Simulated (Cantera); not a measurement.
Input (Python, Cantera) and output of one run.

```python
import numpy as np
import cantera as ct

gas_names = """
    H2O H2 NbO2
""".split()
cond_names = """
    NbO(s) NbO(L)
""".split()


# ... load() reads the species with a 1 bar reference pressure and builds the phases ...
species = {s.name: s for s in load("nasa_gas.yaml", gas_names) + load("nasa_condensed.yaml", cond_names)}
# Each term lists the table entries of one substance; the one whose range holds T is used.
reactions = {
    'NbO + H2O(g) = H2(g) + NbO2(g)':
        [(-1, ['NbO(s)', 'NbO(L)']), (-1, ['H2O']), (1, ['H2']), (1, ['NbO2'])],
}


def pick(names, T):
    return next(species[n] for n in names if species[n].thermo.min_temp <= T <= species[n].thermo.max_temp)


results = []
for label, terms in reactions.items():
    print(label)
    print("     T/K   dH/kJ  dS/(J/K)   dG/kJ   log10 K")
    for T in [1623, 1698, 1773, 1848, 1923, 1998, 2073, 2148, 2223]:
        used = [(nu, pick(names, T)) for nu, names in terms]
        dH = sum(nu * s.thermo.h(T) for nu, s in used) / 1e6
        dS = sum(nu * s.thermo.s(T) for nu, s in used) / 1e3
        dG = dH - T * dS / 1e3
        logK = -dG * 1e6 / (ct.gas_constant * T * np.log(10))
        results.append((label, T, dH, dS, dG, logK, [s.name for _, s in used]))
        print(f"{T:8g} {dH:8.1f} {dS:8.1f} {dG:8.1f} {logK:8.2f}")
```

Result:

```
NbO + H2O(g) = H2(g) + NbO2(g)
     T/K   dH/kJ  dS/(J/K)   dG/kJ   log10 K
    1623    452.2    160.2    192.2    -6.18
    1698    451.0    159.5    180.2    -5.54
    1773    449.7    158.7    168.3    -4.96
    1848    448.3    158.0    156.4    -4.42
    1923    446.9    157.2    144.6    -3.93
    1998    445.4    156.5    132.8    -3.47
    2073    443.8    155.7    121.1    -3.05
    2148    442.2    154.9    109.4    -2.66
    2223    355.1    115.5     98.4    -2.31
```

Source: NASA polynomial tables (part measured, part estimated), evaluated in Cantera. NbO: taken at fixed stoichiometry. Condensed species are held in their standard states even where they would react or evaporate.
